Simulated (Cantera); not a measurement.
A Cantera script and its output.

```python
import numpy as np
import cantera as ct

gas = ct.Solution("gri30.yaml")
gas.TPX = 498, 48000, {'C2H6': 1, 'O2': 4.93, 'N2': 21.7}
flame = ct.FreeFlame(gas, width=0.067)
flame.set_refine_criteria(ratio=3, slope=0.08, curve=0.16)
flame.transport_model = "mixture-averaged"
flame.solve(loglevel=0, auto=True)
z, T = flame.grid, flame.T
thick = (T[-1] - T[0]) / np.gradient(T, z).max()
show = ['C2H6', 'O2', 'H2O', 'NO2', 'N2O', 'CH2CO']
print(f"laminar burning velocity  {flame.velocity[0] * 100:.3f} cm/s")
print(f"burnt temperature         {T[-1]:.1f} K")
print(f"thermal thickness         {thick * 1e3:.4f} mm")
print(f"grid points               {len(z)}")
z0 = z[flame.heat_release_rate.argmax()]
print(f"{'z/mm':>9s}{'T/K':>9s}{'u/(m/s)':>9s}" + "".join(f"{s:>11s}" for s in show))
rows = []
for k in (-3, -2, -1.5, -1, -0.5, -0.25, 0, 0.25, 0.5, 1, 2, 4, 8):
    zz = z0 + k * thick
    rows.append([k * thick, np.interp(zz, z, T), np.interp(zz, z, flame.velocity),
                 *(np.interp(zz, z, flame.X[gas.species_index(s)]) for s in show)])
    print(f"{rows[-1][0] * 1e3:9.3f}{rows[-1][1]:9.1f}{rows[-1][2]:9.3f}" + "".join(f"{x:11.3e}" for x in rows[-1][3:]))
```

Result:

```
laminar burning velocity  59.596 cm/s
burnt temperature         1907.8 K
thermal thickness         0.8888 mm
grid points               134
     z/mm      T/K  u/(m/s)       C2H6         O2        H2O        NO2        N2O      CH2CO
   -2.666    498.7    0.597  3.617e-02  1.783e-01  1.275e-04  2.464e-10  3.142e-12  2.422e-08
   -1.778    501.6    0.601  3.611e-02  1.779e-01  6.135e-04  1.520e-09  2.125e-11  1.806e-07
   -1.333    511.5    0.614  3.596e-02  1.769e-01  2.019e-03  6.692e-09  1.076e-10  1.046e-06
   -0.889    565.7    0.682  3.495e-02  1.723e-01  8.507e-03  3.963e-08  8.577e-10  1.018e-05
   -0.444    854.4    1.045  2.569e-02  1.470e-01  3.608e-02  1.123e-07  8.214e-09  1.261e-04
   -0.222   1168.9    1.447  1.223e-02  1.178e-01  6.216e-02  3.847e-08  2.111e-08  3.655e-04
    0.000   1479.5    1.848  1.053e-03  8.469e-02  8.664e-02  4.249e-09  4.641e-08  4.662e-04
    0.222   1593.5    1.989  4.044e-06  6.711e-02  9.573e-02  7.077e-10  8.389e-08  8.095e-05
    0.444   1633.8    2.032  4.515e-09  6.070e-02  9.721e-02  6.652e-10  1.113e-07  3.769e-06
    0.889   1688.5    2.088  4.924e-14  5.604e-02  9.750e-02  8.672e-10  1.309e-07  7.280e-09
    1.778   1753.9    2.160  1.841e-20  5.321e-02  9.932e-02  1.287e-09  1.472e-07  5.452e-13
    3.555   1817.2    2.230  7.841e-29  5.153e-02  1.024e-01  2.122e-09  1.790e-07  2.499e-19
    7.110   1864.3    2.281  4.668e-32  5.047e-02  1.049e-01  3.700e-09  2.204e-07  4.300e-23
```

Detailed kinetics in Cantera: GRI-Mech 3.0 (53 species, 325 reactions). Burning velocities carry a grid error of a few per cent, more on coarse grids.
